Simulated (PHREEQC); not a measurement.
PHREEQC input (ion-association model, wateq4f.dat):

```
SOLUTION 1
  temp 52
  units mmol/kgw
  pH 7 charge
  Cl 6
  Mg 47
  C(4) 0.011
  S(6) 44
END
```

Output:

```
Initial solution 1.

-----------------------------Solution composition------------------------------

	Elements           Molality       Moles

	C(4)              1.100e-05   1.100e-05
	Cl                6.000e-03   6.000e-03
	Mg                4.700e-02   4.700e-02
	S(6)              4.400e-02   4.400e-02

----------------------------Description of solution----------------------------

                                       pH  =   5.843      Charge balance
                                       pe  =   4.000
                        Activity of water  =   0.999
                 Ionic strength (mol/kgw)  =   8.117e-02
                       Mass of water (kg)  =   1.000e+00
                 Total alkalinity (eq/kg)  =  -2.710e-17
                       Total CO2 (mol/kg)  =   1.100e-05
                       Temperature (°C)  =  52.00
                  Electrical balance (eq)  =  -3.816e-13
 Percent error, 100*(Cat-|An|)/(Cat+|An|)  =  -0.00
                               Iterations  =   8
                                  Total H  = 1.110124e+02
                                  Total O  = 5.568224e+01

----------------------------Distribution of species----------------------------

                                               Log       Log       Log    mole V
   Species          Molality    Activity  Molality  Activity     Gamma  cm³/mol

   H+              1.735e-06   1.435e-06    -5.761    -5.843    -0.082      0.00
   OH-             5.405e-08   4.149e-08    -7.267    -7.382    -0.115     (0)
   H2O             5.551e+01   9.988e-01     1.744    -0.001     0.000     18.25
C(4)          1.100e-05
   CO2             7.228e-06   7.364e-06    -5.141    -5.133     0.008     (0)
   HCO3-           3.352e-06   2.656e-06    -5.475    -5.576    -0.101     (0)
   MgHCO3+         4.184e-07   3.242e-07    -6.378    -6.489    -0.111     (0)
   MgCO3           1.546e-09   1.575e-09    -8.811    -8.803     0.008     (0)
   CO3-2           3.197e-10   1.260e-10    -9.495    -9.900    -0.404     (0)
Cl            6.000e-03
   Cl-             6.000e-03   4.619e-03    -2.222    -2.335    -0.114     (0)
H(0)          2.237e-23
   H2              1.118e-23   1.139e-23   -22.951   -22.943     0.008     (0)
Mg            4.700e-02
   MgSO4           2.596e-02   2.645e-02    -1.586    -1.578     0.008     (0)
   Mg+2            2.104e-02   8.657e-03    -1.677    -2.063    -0.386     (0)
   MgHCO3+         4.184e-07   3.242e-07    -6.378    -6.489    -0.111     (0)
   MgOH+           2.544e-07   2.046e-07    -6.595    -6.689    -0.095     (0)
   MgCO3           1.546e-09   1.575e-09    -8.811    -8.803     0.008     (0)
O(0)          6.144e-39
   O2              3.072e-39   3.130e-39   -38.513   -38.504     0.008     (0)
S(6)          4.400e-02
   MgSO4           2.596e-02   2.645e-02    -1.586    -1.578     0.008     (0)
   SO4-2           1.804e-02   6.888e-03    -1.744    -2.162    -0.418     (0)
   HSO4-           2.347e-06   1.834e-06    -5.629    -5.737    -0.107     (0)

------------------------------Saturation indices-------------------------------

  Phase               SI** log IAP   log K(325 K,   1 atm)

  Brucite          -5.57      9.62   15.19  Mg(OH)2
  CO2(g)           -3.41     -5.13   -1.73  CO2
  Epsomite         -2.26     -4.23   -1.97  MgSO4:7H2O
  H2(g)           -19.69    -22.94   -3.26  H2
  H2O(g)           -0.87     -0.00    0.87  H2O
  Magnesite        -3.56    -11.96   -8.40  MgCO3
  O2(g)           -35.47    -38.50   -3.04  O2

**For a gas, SI = log10(fugacity). Fugacity = pressure * phi / 1 atm.
  For ideal gases, phi = 1.
```

Precipitation was switched off in this run. Away from 25 °C the constants follow the database's enthalpies or fits; those with neither stay at their 25 °C values. Rows of some solids may be left out of the saturation table. The pe isn't typed and stays at its default of 4, so the indices of metals, sulfur and redox gases mean little. Solids whose constants lack an enthalpy keep their 25 °C log K in the table.
